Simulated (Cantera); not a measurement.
## Dilute partial oxidation

An isothermal, constant-pressure homogeneous reactor starts with C₂H₆ : O₂ : N₂ = 0.049 : 0.021 : 1 (molar parts), equivalence ratio 8.2, at 1048 K and 1000000 Pa.

Computed with Cantera and GRI-Mech 3.0 (53 species, 325 reactions). GRI-Mech 3.0 stops at C3 and has no aromatics, soot or wall deposition, so with more carbon than oxygen in the feed, carbon stays in small species such as C2H2 where larger ones or solid carbon would form. The temperature is held fixed by assumption; the heat of reaction is taken as removed at once.

| t (s) | x C₂H₆ | x O₂ | x NO | x H₂O | x HCN | x NO₂ |
|---|---|---|---|---|---|---|
| 0.000200 | 0.0458 | 0.0196 | <1e-12 | 3.14e-9 | <1e-12 | <1e-12 |
| 0.000570 | 0.0458 | 0.0196 | <1e-12 | 2.06e-8 | <1e-12 | <1e-12 |
| 0.00162 | 0.0458 | 0.0196 | <1e-12 | 2.57e-7 | <1e-12 | <1e-12 |
| 0.00462 | 0.0458 | 0.0196 | <1e-12 | 4.52e-6 | <1e-12 | <1e-12 |
| 0.0132 | 0.0457 | 0.0196 | <1e-12 | 6.58e-5 | <1e-12 | <1e-12 |
| 0.0375 | 0.0447 | 0.0191 | <1e-12 | 0.000908 | <1e-12 | <1e-12 |
| 0.107 | 0.0127 | 1.55e-5 | 2.59e-12 | 0.0289 | 4.44e-12 | <1e-12 |
| 0.304 | 0.0106 | 9.95e-8 | 2.18e-12 | 0.0288 | 4.55e-12 | <1e-12 |
| 0.866 | 0.00798 | 3.07e-12 | 2.07e-12 | 0.0287 | 4.75e-12 | <1e-12 |
| 2.47 | 0.00615 | <1e-12 | 3.78e-12 | 0.0286 | 4.91e-12 | <1e-12 |
| 7.02 | 0.00554 | <1e-12 | 5.98e-12 | 0.0286 | 4.96e-12 | <1e-12 |
| 20.0 | 0.00466 | <1e-12 | 3.11e-12 | 0.0285 | 5.02e-12 | <1e-12 |
x: mole fraction; the columns are a selection and need not sum to one.

Equilibrium at this temperature and pressure: C₂H₆ 2.04e-5, O₂ <1e-12, NO <1e-12, H₂O 2.44e-5, HCN 0.000255, NO₂ <1e-12 (gas phase only).
